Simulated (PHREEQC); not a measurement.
PHREEQC input (ion-association model, phreeqc.dat):

```
SOLUTION 1
  temp 20
  units mmol/kgw
  pH 2.34
  pe 10.9
  Na 59.1
  K 5.73
  Ca 5.82
  Mg 6.5
  Cl 18.4 charge
  S(6) 41.8
  Al 0.143
  Ba 0.02
  N(5) 0.576
END
```

Output (species under 1e-08 mol/kgw left out):

```
Initial solution 1.

-----------------------------Solution composition------------------------------

	Elements           Molality       Moles

	Al                1.430e-04   1.430e-04
	Ba                2.000e-05   2.000e-05
	Ca                5.820e-03   5.820e-03
	Cl                1.660e-02   1.660e-02  Charge balance
	K                 5.730e-03   5.730e-03
	Mg                6.500e-03   6.500e-03
	N(5)              5.760e-04   5.760e-04
	Na                5.910e-02   5.910e-02
	S(6)              4.180e-02   4.180e-02

----------------------------Description of solution----------------------------

                                       pH  =   2.340
                                       pe  =  10.900
    Specific Conductance (µS/cm,  20°C)  = 8217
                        Density (g/cm³)  =   1.00395
                               Volume (L)  =   1.00267
                        Activity of water  =   0.998
                 Ionic strength (mol/kgw)  =   1.173e-01
                       Mass of water (kg)  =   1.000e+00
                 Total alkalinity (eq/kg)  =  -1.084e-02
                       Temperature (°C)  =  20.00
                  Electrical balance (eq)  =   0.000e+00
 Percent error, 100*(Cat-|An|)/(Cat+|An|)  =   0.00
                               Iterations  =   9
                                  Total H  = 1.110233e+02
                                  Total O  = 5.567514e+01

----------------------------Distribution of species----------------------------

                                               Log       Log       Log    mole V
   Species          Molality    Activity  Molality  Activity     Gamma  cm³/mol

   H+              5.574e-03   4.571e-03    -2.254    -2.340    -0.086      0.00
   H2O             5.551e+01   9.977e-01     1.744    -0.001     0.000     18.05
Al            1.430e-04
   AlSO4+          9.761e-05   7.489e-05    -4.010    -4.126    -0.115     (0)
   Al(SO4)2-       3.027e-05   2.323e-05    -4.519    -4.634    -0.115     (0)
   Al+3            1.502e-05   2.519e-06    -4.823    -5.599    -0.776    -40.75
   AlHSO4+2        8.115e-08   2.914e-08    -7.091    -7.536    -0.445     (0)
   AlOH+2          1.062e-08   3.931e-09    -7.974    -8.405    -0.431    -26.91
Ba            2.000e-05
   BaSO4           1.259e-05   1.293e-05    -4.900    -4.888     0.012     (0)
   Ba+2            7.413e-06   2.569e-06    -5.130    -5.590    -0.460    -12.26
Ca            5.820e-03
   Ca+2            3.521e-03   1.325e-03    -2.453    -2.878    -0.424    -17.48
   CaSO4           2.217e-03   2.277e-03    -2.654    -2.643     0.012      7.30
   CaHSO4+         8.253e-05   6.388e-05    -4.083    -4.195    -0.111     (0)
Cl            1.660e-02
   Cl-             1.660e-02   1.256e-02    -1.780    -1.901    -0.121     18.18
K             5.730e-03
   K+              5.393e-03   4.067e-03    -2.268    -2.391    -0.123      9.08
   KSO4-           3.366e-04   2.626e-04    -3.473    -3.581    -0.108     34.24
Mg            6.500e-03
   Mg+2            3.629e-03   1.428e-03    -2.440    -2.845    -0.405    -20.93
   MgSO4           2.871e-03   2.950e-03    -2.542    -2.530     0.012      5.63
N(5)          5.760e-04
   NO3-            5.760e-04   4.274e-04    -3.240    -3.369    -0.130     29.27
Na            5.910e-02
   Na+             5.636e-02   4.383e-02    -1.249    -1.358    -0.109     -1.33
   NaSO4-          2.738e-03   2.136e-03    -2.563    -2.670    -0.108     16.64
S(6)          4.180e-02
   SO4-2           2.820e-02   1.004e-02    -1.550    -1.998    -0.448     14.92
   HSO4-           5.181e-03   4.011e-03    -2.286    -2.397    -0.111     40.18
   MgSO4           2.871e-03   2.950e-03    -2.542    -2.530     0.012      5.63
   NaSO4-          2.738e-03   2.136e-03    -2.563    -2.670    -0.108     16.64
   CaSO4           2.217e-03   2.277e-03    -2.654    -2.643     0.012      7.30
   KSO4-           3.366e-04   2.626e-04    -3.473    -3.581    -0.108     34.24
   AlSO4+          9.761e-05   7.489e-05    -4.010    -4.126    -0.115     (0)
   CaHSO4+         8.253e-05   6.388e-05    -4.083    -4.195    -0.111     (0)
   Al(SO4)2-       3.027e-05   2.323e-05    -4.519    -4.634    -0.115     (0)
   BaSO4           1.259e-05   1.293e-05    -4.900    -4.888     0.012     (0)
   AlHSO4+2        8.115e-08   2.914e-08    -7.091    -7.536    -0.445     (0)

------------------------------Saturation indices-------------------------------

  Phase               SI** log IAP   log K(293 K,   1 atm)

  Al(OH)3(a)       -9.71      1.42   11.13  Al(OH)3
  Alunite          -8.38     -9.15   -0.77  KAl3(SO4)2(OH)6
  Barite            2.30     -7.59   -9.89  BaSO4
  Gibbsite         -6.98      1.42    8.40  Al(OH)3
  Gypsum           -0.30     -4.88   -4.58  CaSO4:2H2O
  H2(g)           -26.52    -29.61   -3.09  H2
  H2O(g)           -1.63     -0.00    1.63  H2O
  Halite           -4.83     -3.26    1.57  NaCl
  O2(g)           -31.95    -34.81   -2.85  O2
  Sylvite          -5.17     -4.29    0.87  KCl

**For a gas, SI = log10(fugacity). Fugacity = pressure * phi / 1 atm.
  For ideal gases, phi = 1.
```

Precipitation was switched off in this run. The solution is supersaturated, for example in Barite, so a real one may precipitate; this is no full list. Rows of some solids may be left out of the saturation table.
